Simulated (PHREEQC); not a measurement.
Predominance of Zn at 25 °C: total Zn 3e-07 mol/kgw, S(6) 0.0014, in an inert sodium salt; pH is set by adding NaOH or an inert acid, and the ionic strength runs from 0.0066 to 0.43 mol/kgw over the map. No CO2 enters from the air. The second axis is log10 of total P in mol/kgw; Zn is present as Zn, under 0.21 atm of O2. Only these solids could form: Zincite(c), Zn4(OH)6SO4, Zn3(PO4)2:4w, Goslarite.  Each point names the form that holds most of the Zn.

Computed with PHREEQC (ion-association model, wateq4f.dat).

### Question
Which form predominates at each of these points? (1) pH 2, log total P -4.12; (2) pH 10.33, log total P -1.2; (3) pH 3.67, log total P -3.28; (4) pH 10.33, log total P -5.37.

### Answer
(1) Zn+2; (2) Zn(OH)2 (aq); (3) Zn+2; (4) Zn(OH)2 (aq).

Phases and species missing from the database can't appear, and slow reactions may keep a real system off this map. H3PO4, which wateq4f.dat lacks, is added to it with the constant of phreeqc.dat. The database has no phosphate complexes of Zn.
